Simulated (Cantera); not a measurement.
Standard-state values (1 bar) from the NASA 1993 polynomials, evaluated with Cantera. Values are per mole of reaction as written; species without (g) are pure solids or liquids, kept so even where they would boil at 1 bar.

**Question.** Between 300 and 1973 K, where is each reaction favourable under standard conditions?
- B₃O₃F₃(g) → 3 B + O₃(g) + 3 F(g)

**Answer.** 
- B₃O₃F₃(g) → 3 B + O₃(g) + 3 F(g): ΔG° is 2628 kJ at 300 K and 1943 kJ at 1973 K; it stays positive (K < 1). ΔH° is 2763 kJ and ΔS° 415 J/K at 1973 K.
